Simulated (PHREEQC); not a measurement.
KI is added in steps, without added water, to 1 kg of water holding 0.025 mol/kgw CdSO4, 0.00016 mol/kgw NaCl and 0.012 mol/kgw MnSO4, at 20 °C. The system is closed to oxygen. CO2 from the air is kept out. The run lets Pyrochroite, Cd(OH)2, CdOHCl, Halite, Mirabilite precipitate or redissolve, and no other solid.

Base run: PHREEQC, ion-association model, wateq4f.dat. Each further column changes one thing. The table gives CdI+ (mol/kgw).

```
KI added (mol)     base  NaCl left out  MnSO4 from 0.012 to 0.024 mol/kgw  MnSO4 from 0.012 to 0.12 mol/kgw  no solid may form
--------------  -------  -------------  ---------------------------------  --------------------------------  -----------------
0                     0              0                                  0                                 0                  0
0.0111          0.00387        0.00388                                [?]                           0.00243            0.00387
0.02035         0.00604        0.00605                            0.00563                           0.00399            0.00604
0.03145         0.00780        0.00781                            0.00734                           0.00543            0.00780
0.04255         0.00891        0.00892                            0.00846                           0.00649            0.00891
0.05365         0.00956        0.00957                                [?]                           0.00726            0.00956
0.0629          0.00986        0.00987                            0.00950                               [?]            0.00986
0.074            0.0100         0.0100                            0.00970                           0.00811             0.0100
```

Q: Fill in the missing entries.

A: 
- 0.0111, MnSO4 from 0.012 to 0.024 mol/kgw: 0.00358
- 0.05365, MnSO4 from 0.012 to 0.024 mol/kgw: 0.00916
- 0.0629, MnSO4 from 0.012 to 0.12 mol/kgw: 0.00772

 Solids allowed in the column 'NaCl left out': Pyrochroite, Cd(OH)2.
